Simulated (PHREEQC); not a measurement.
# Arsenic or selenium liquor: an equilibrium model

Consider water at 60 °C with 8.9 mmol/kgw H3AsO3 and 2 mmol/kgw NaOH. Closed to the air; pH follows from the charge balance.

Equilibrium calculation in PHREEQC: ion-association model, wateq4f.dat.

No solid was allowed to form.

### Question
What pH, ionic strength does the model give?

### Answer
pH 8.08; ionic strength 0.00200 mol/kgw.

### Question
In which forms is As present?

### Answer
H3AsO3 78 %, H2AsO3- 22 % of the As.

Complexes and solids missing from the database can't appear. At this temperature some constants are extrapolated from 25 °C, and those without enthalpy data are left unchanged.
